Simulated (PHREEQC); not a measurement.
PHREEQC input (ion-association model, phreeqc.dat):

```
SOLUTION 1
  temp 20
  units mmol/kgw
  pH 7 charge
  S(6) 20.8
  Li 3.6
END
```

Output (species under 1e-08 mol/kgw left out):

```
Initial solution 1.

-----------------------------Solution composition------------------------------

	Elements           Molality       Moles

	Li                3.600e-03   3.600e-03
	S(6)              2.080e-02   2.080e-02

----------------------------Description of solution----------------------------

                                       pH  =   1.637      Charge balance
                                       pe  =   4.000
    Specific Conductance (µS/cm,  20°C)  = 8919
                        Density (g/cm³)  =   0.99968
                               Volume (L)  =   1.00238
                        Activity of water  =   0.999
                 Ionic strength (mol/kgw)  =   3.969e-02
                       Mass of water (kg)  =   1.000e+00
                 Total alkalinity (eq/kg)  =  -3.800e-02
                       Temperature (°C)  =  20.00
                  Electrical balance (eq)  =   1.026e-13
 Percent error, 100*(Cat-|An|)/(Cat+|An|)  =   0.00
                               Iterations  =   9
                                  Total H  = 1.110504e+02
                                  Total O  = 5.558942e+01

----------------------------Distribution of species----------------------------

                                               Log       Log       Log    mole V
   Species          Molality    Activity  Molality  Activity     Gamma  cm³/mol

   H+              2.672e-02   2.308e-02    -1.573    -1.637    -0.063      0.00
   H2O             5.551e+01   9.991e-01     1.744    -0.000     0.000     18.05
Li            3.600e-03
   Li+             3.527e-03   2.986e-03    -2.453    -2.525    -0.072     -1.12
   LiSO4-          7.257e-05   6.093e-05    -4.139    -4.215    -0.076     (0)
S(6)          2.080e-02
   HSO4-           1.128e-02   9.428e-03    -1.948    -2.026    -0.078     40.06
   SO4-2           9.444e-03   4.675e-03    -2.025    -2.330    -0.305     14.40
   LiSO4-          7.257e-05   6.093e-05    -4.139    -4.215    -0.076     (0)

------------------------------Saturation indices-------------------------------

  Phase               SI** log IAP   log K(293 K,   1 atm)

  H2(g)           -11.31    -14.40   -3.09  H2
  H2O(g)           -1.63     -0.00    1.63  H2O
  O2(g)           -62.36    -65.22   -2.85  O2

**For a gas, SI = log10(fugacity). Fugacity = pressure * phi / 1 atm.
  For ideal gases, phi = 1.
```

This is a speciation only: nothing precipitates in the calculation. Rows of some solids may be left out of the saturation table. The pe isn't typed and stays at its default of 4, so the indices of metals, sulfur and redox gases mean little.
